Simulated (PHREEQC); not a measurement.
Na2SO4 is added in steps, without added water, to 1 kg of water holding 0.11 mol/kgw CsOH and 2.8e-05 mol/kgw H4SiO4, at 20 °C. Oxygen alone is held at its pressure in air (log pO2 = -0.68). CO2 from the air is kept out. The run lets SiO2(a), Mirabilite precipitate or redissolve, and no other solid.

Base run: PHREEQC, ion-association model, wateq4f.dat. Each further column changes one thing. The table gives pH.

| Na2SO4 added (mol) | base | H4SiO4 from 2.8e-05 to 5.6e-06 mol/kgw | temperature from 20 to 10 °C | no solid may form |
|---|---|---|---|---|
| 0 | 13.09 | 13.09 | 13.46 | 13.09 |
| 0.01375 | 13.08 | 13.08 | 13.44 | 13.08 |
| 0.0275 | 13.06 | 13.07 | 13.43 | 13.06 |
| 0.04125 | 13.06 | 13.06 | 13.42 | 13.06 |
| 0.055 | 13.05 | 13.05 | 13.42 | 13.05 |
| 0.06875 | 13.04 | 13.04 | 13.41 | 13.04 |
| 0.0825 | 13.04 | 13.04 | 13.41 | 13.04 |
| 0.09625 | 13.03 | 13.03 | 13.40 | 13.03 |
| 0.11 | 13.03 | 13.03 | 13.40 | 13.03 |

 At this temperature some constants are extrapolated from 25 °C, and those without enthalpy data are left unchanged.
